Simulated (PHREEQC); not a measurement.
# Acid mine or pickling water: an equilibrium model

Model water analysis in mg/L, 65 °C, pH 2.57, pe 12.9:

```csv
constituent,mg/L
Na,192
K,91
Ca,497
Mg,2.21
Cl,120
S(6) as SO4,1820
Al,0.664
Zn,3.38
Ba,2.75
Cu(2),53.9
```

Valence states are taken as typed.

Model: ion-association model, phreeqc.dat, run in PHREEQC.

```yaml
ionic_strength: 0.0493 mol/kgw
specific_conductance: 7960 µS/cm
total_alkalinity: -7.28 meq/kg
charge_balance_error: 6.0 %
```

```csv
species,molality,activity,log γ
SO4-2,0.0103,0.00450,-0.359
Ca+2,0.00839,0.00376,-0.349
Na+,0.00815,0.00662,-0.090
HSO4-,0.00392,0.00317,-0.092
CaSO4,0.00387,0.00391,0.005
Cl-,0.00338,0.00271,-0.096
H+,0.00319,0.00269,-0.073
K+,0.00221,0.00177,-0.096
Cu+2,0.000547,0.000251,-0.339
CuSO4,0.000291,0.000294,0.005
NaSO4-,0.000228,0.000187,-0.087
CaHSO4+,0.000177,0.000143,-0.092
KSO4-,0.000126,0.000103,-0.087
```

No solid was allowed to form. Saturation is exceeded, for instance for Barite; the values hold only as long as no solid forms. Away from 25 °C the constants follow the database's enthalpies or fits; those with neither stay at their 25 °C values.
